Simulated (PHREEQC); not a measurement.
PHREEQC input (ion-association model, wateq4f.dat):

```
SOLUTION 1
  temp 77
  units mmol/kgw
  pH 7 charge
  F 0.58
  Na 0.632
  Cl 0.052
END
```

Output (species under 1e-10 mol/kgw left out):

```
Initial solution 1.

-----------------------------Solution composition------------------------------

	Elements           Molality       Moles

	Cl                5.200e-05   5.200e-05
	F                 5.800e-04   5.800e-04
	Na                6.320e-04   6.320e-04

----------------------------Description of solution----------------------------

                                       pH  =   6.592      Charge balance
                                       pe  =   4.000
                        Activity of water  =   1.000
                 Ionic strength (mol/kgw)  =   6.321e-04
                       Mass of water (kg)  =   1.000e+00
                 Total alkalinity (eq/kg)  =   2.225e-14
                       Temperature (°C)  =  77.00
                  Electrical balance (eq)  =  -2.779e-12
 Percent error, 100*(Cat-|An|)/(Cat+|An|)  =  -0.00
                               Iterations  =   3
                                  Total H  = 1.110124e+02
                                  Total O  = 5.550622e+01

----------------------------Distribution of species----------------------------

                                               Log       Log       Log    mole V
   Species          Molality    Activity  Molality  Activity     Gamma  cm³/mol

   OH-             8.630e-07   8.359e-07    -6.064    -6.078    -0.014     (0)
   H+              2.637e-07   2.557e-07    -6.579    -6.592    -0.013      0.00
   H2O             5.551e+01   1.000e+00     1.744    -0.000     0.000     18.50
Cl            5.200e-05
   Cl-             5.200e-05   5.037e-05    -4.284    -4.298    -0.014     (0)
F             5.800e-04
   F-              5.792e-04   5.610e-04    -3.237    -3.251    -0.014     (0)
   HF              5.978e-07   5.979e-07    -6.223    -6.223     0.000     (0)
   NaF             1.976e-07   1.976e-07    -6.704    -6.704     0.000     (0)
   HF2-            1.496e-09   1.449e-09    -8.825    -8.839    -0.014     (0)
Na            6.320e-04
   Na+             6.318e-04   6.121e-04    -3.199    -3.213    -0.014     (0)
   NaF             1.976e-07   1.976e-07    -6.704    -6.704     0.000     (0)

------------------------------Saturation indices-------------------------------

  Phase               SI** log IAP   log K(350 K,   1 atm)

  H2(g)           -21.18    -24.53   -3.34  H2
  H2O(g)           -0.36     -0.00    0.36  H2O
  Halite           -9.19     -7.51    1.68  NaCl
  O2(g)           -25.94    -29.04   -3.10  O2

**For a gas, SI = log10(fugacity). Fugacity = pressure * phi / 1 atm.
  For ideal gases, phi = 1.
```

This is a speciation only: nothing precipitates in the calculation. Away from 25 °C the constants follow the database's enthalpies or fits; those with neither stay at their 25 °C values. Rows of some solids may be left out of the saturation table. The pe isn't typed and stays at its default of 4, so the indices of metals, sulfur and redox gases mean little. Solids whose constants lack an enthalpy keep their 25 °C log K in the table.
